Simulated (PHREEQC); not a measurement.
Solution A (0.0035 mol Na2SiO3 per kg of water) is mixed with solution B (0.0018 mol/kgw TMAH, 0.00036 mol/kgw CO2 and 0.00046 mol/kgw (CH3)4NCl) at 25 °C; shares are by mass of water, 1 kg in all. Oxygen alone is held at its pressure in air (log pO2 = -0.68). CO2 from the air is kept out. No solid was allowed to form.

All values are PHREEQC results (ion-association model, wateq4f.dat), not measurements.

| share of solution B | pH | CO3-2 (mol/kgw) | HCO3- (mol/kgw) |
|---|---|---|---|
| 0 | 11.50 | 0 | 0 |
| 0.05 | 11.49 | 1.58e-5 | 8.49e-7 |
| 0.1 | 11.47 | 3.16e-5 | 1.76e-6 |
| 0.15 | 11.46 | 4.75e-5 | 2.75e-6 |
| 0.2 | 11.44 | 6.34e-5 | 3.83e-6 |
| 0.25 | 11.43 | 7.94e-5 | 5.00e-6 |
| 0.3 | 11.41 | 9.54e-5 | 6.27e-6 |
| 0.35 | 11.39 | 0.000111 | 7.66e-6 |
| 0.4 | 11.37 | 0.000127 | 9.19e-6 |
| 0.45 | 11.35 | 0.000143 | 1.09e-5 |
| 0.5 | 11.33 | 0.000160 | 1.27e-5 |
| 0.55 | 11.31 | 0.000175 | 1.48e-5 |
| 0.6 | 11.29 | 0.000191 | 1.71e-5 |
| 0.65 | 11.26 | 0.000207 | 1.97e-5 |
| 0.7 | 11.24 | 0.000223 | 2.26e-5 |
| 0.75 | 11.21 | 0.000238 | 2.59e-5 |
| 0.8 | 11.18 | 0.000253 | 2.96e-5 |
| 0.85 | 11.15 | 0.000268 | 3.40e-5 |
| 0.9 | 11.11 | 0.000282 | 3.90e-5 |
| 0.95 | 11.07 | 0.000295 | 4.50e-5 |
| 1 | 11.03 | 0.000308 | 5.21e-5 |

(CH3)4N+ isn't in the database: it is added as a free cation with an ion size of 4 Å.
